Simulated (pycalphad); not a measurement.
An equivalent pycalphad script:

```python
from pycalphad import Database, equilibrium, calculate, variables as v
import numpy as np
db = Database('COST507.tdb')
comps = ['AL', 'SI', 'C', 'VA']
phases = ['AL4C3', 'AL4SIC4', 'AL8SIC7', 'CSI', 'DIAMOND_A4', 'FCC_A1', 'GRAPHITE', 'LIQUID']
eq = equilibrium(db, comps, phases, {v.X('SI'): 0.017, v.X('C'): 0.0374, v.T: np.arange(1850, 499, -25), v.P: 101325, v.N: 1}, output=['HM', 'SM'])
```

Source of the numbers: pycalphad with the COST 507 light-alloy database (1999); pressure 1 atm. The database dates from 1999; later assessments differ in places, in temperatures and in the compounds included. Phase fractions are per mole of atoms.

Results at three of the temperatures:

```
T = 1200.00 K, P = 101325 Pa, N = 1 mol of atoms
G = -58912 J/mol, H = 33524 J/mol, S = 77.03 J/(mol K)  (SER reference)
chemical potentials (J/mol): Al -58186, Si -77711, C -68717
phase             fraction      x(Al)      x(Si)       x(C)
LIQUID              0.9127     0.9814     0.0186   7.99e-07
AL4C3               0.0873     0.5708    0.00061     0.4286
```

```
T = 1050.00 K, P = 101325 Pa, N = 1 mol of atoms
G = -47662 J/mol, H = 28856 J/mol, S = 72.87 J/(mol K)  (SER reference)
chemical potentials (J/mol): Al -46561, Si -60662, C -69582
phase             fraction      x(Al)      x(Si)       x(C)
LIQUID              0.9127     0.9814     0.0186   2.29e-08
AL4C3               0.0873     0.5709   0.000519     0.4286
```

```
T = 575.00 K, P = 101325 Pa, N = 1 mol of atoms
G = -20782 J/mol, H = 4213 J/mol, S = 43.47 J/(mol K)  (SER reference)
chemical potentials (J/mol): Al -18844, Si -12999, C -73330
phase             fraction      x(Al)      x(Si)       x(C)
FCC_A1              0.9034     0.9994    0.00059      1e-14
AL8SIC7             0.0855     0.5000     0.0625     0.4375
DIAMOND_A4          0.0111   4.26e-10     1.0000      1e-14
```

Changes of the phase set, refined by bisection:

| T (°C) | phases above | phases below |
|---|---|---|
| 768.6 | AL4C3 + LIQUID | AL4C3 + AL8SIC7 + LIQUID |
| 703.0 | AL4C3 + AL8SIC7 + LIQUID | AL8SIC7 + LIQUID |
| 652.5 | AL8SIC7 + LIQUID | AL8SIC7 + FCC_A1 + LIQUID |
| 604.5 | AL8SIC7 + FCC_A1 + LIQUID | AL4SIC4 + AL8SIC7 + FCC_A1 |
| 574.2 | AL4SIC4 + AL8SIC7 + FCC_A1 | AL4SIC4 + FCC_A1 |
| 509.7 | AL4SIC4 + FCC_A1 | AL4SIC4 + DIAMOND_A4 + FCC_A1 |
| 425 ± 1 | AL4SIC4 + DIAMOND_A4 + FCC_A1 | AL8SIC7 + DIAMOND_A4 + FCC_A1 |

Database names, with the compositions (at.%) that they take in these runs: AL4C3: Al 57 C 43; AL8SIC7: Al 50 C 44 Si 6; AL4SIC4: Al 44 C 44 Si 11. FCC_A1 is fcc; DIAMOND_A4 is diamond (Si).
